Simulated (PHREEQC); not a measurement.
PHREEQC input (ion-association model, phreeqc.dat):

```
SOLUTION 1
  temp 65
  units mmol/kgw
  pH 7 charge
  Cl 2.6
  Cu(2) 1.3
  S(6) 0.12
  B 1.9
END
```

Output (species under 1e-12 mol/kgw left out):

```
Initial solution 1.

-----------------------------Solution composition------------------------------

	Elements           Molality       Moles

	B                 1.900e-03   1.900e-03
	Cl                2.600e-03   2.600e-03
	Cu(2)             1.300e-03   1.300e-03
	S(6)              1.200e-04   1.200e-04

----------------------------Description of solution----------------------------

                                       pH  =   3.657      Charge balance
                                       pe  =   4.000
    Specific Conductance (µS/cm,  65°C)  = 826
                        Density (g/cm³)  =   0.98075
                               Volume (L)  =   1.01993
                        Activity of water  =   1.000
                 Ionic strength (mol/kgw)  =   4.107e-03
                       Mass of water (kg)  =   1.000e+00
                 Total alkalinity (eq/kg)  =  -2.400e-04
                       Temperature (°C)  =  65.00
                  Electrical balance (eq)  =   2.825e-14
 Percent error, 100*(Cat-|An|)/(Cat+|An|)  =   0.00
                               Iterations  =   9
                                  Total H  = 1.110184e+02
                                  Total O  = 5.551240e+01

----------------------------Distribution of species----------------------------

                                               Log       Log       Log    mole V
   Species          Molality    Activity  Molality  Activity     Gamma  cm³/mol

   H+              2.356e-04   2.201e-04    -3.628    -3.657    -0.030      0.00
   OH-             6.160e-10   5.710e-10    -9.210    -9.243    -0.033     -4.03
   H2O             5.551e+01   9.999e-01     1.744    -0.000     0.000     18.37
B             1.900e-03
   H3BO3           1.900e-03   1.902e-03    -2.721    -2.721     0.000     41.26
   H2BO3-          1.020e-08   9.466e-09    -7.991    -8.024    -0.033     (0)
Cl            2.600e-03
   Cl-             2.564e-03   2.377e-03    -2.591    -2.624    -0.033     17.97
   CuCl+           3.621e-05   3.360e-05    -4.441    -4.474    -0.033     -5.89
   CuCl2           6.275e-08   6.281e-08    -7.202    -7.202     0.000     60.47
   CuCl3-          1.067e-12   9.897e-13   -11.972   -12.004    -0.033     (0)
Cu(2)         1.300e-03
   Cu+2            1.246e-03   9.336e-04    -2.905    -3.030    -0.125    -27.50
   CuCl+           3.621e-05   3.360e-05    -4.441    -4.474    -0.033     -5.89
   CuSO4           1.770e-05   1.771e-05    -4.752    -4.752     0.000     16.25
   CuCl2           6.275e-08   6.281e-08    -7.202    -7.202     0.000     60.47
   CuOH+           4.572e-08   4.242e-08    -7.340    -7.372    -0.033     (0)
   Cu2(OH)2+2      3.525e-08   2.612e-08    -7.453    -7.583    -0.130     (0)
   Cu(OH)2         4.023e-10   4.027e-10    -9.395    -9.395     0.000     (0)
   CuCl3-          1.067e-12   9.897e-13   -11.972   -12.004    -0.033     (0)
S(6)          1.200e-04
   SO4-2           9.778e-05   7.283e-05    -4.010    -4.138    -0.128     16.02
   CuSO4           1.770e-05   1.771e-05    -4.752    -4.752     0.000     16.25
   HSO4-           4.526e-06   4.199e-06    -5.344    -5.377    -0.033     41.44

------------------------------Saturation indices-------------------------------

  Phase               SI** log IAP   log K(338 K,   1 atm)

  H2(g)           -15.48    -18.62   -3.14  H2
  H2O(g)           -0.61     -0.00    0.61  H2O
  O2(g)           -40.69    -43.76   -3.08  O2

**For a gas, SI = log10(fugacity). Fugacity = pressure * phi / 1 atm.
  For ideal gases, phi = 1.
```

Precipitation was switched off in this run. At this temperature some constants are extrapolated from 25 °C, and those without enthalpy data are left unchanged. Rows of some solids may be left out of the saturation table. The pe isn't typed and stays at its default of 4, so the indices of metals, sulfur and redox gases mean little. Solids whose constants lack an enthalpy keep their 25 °C log K in the table.
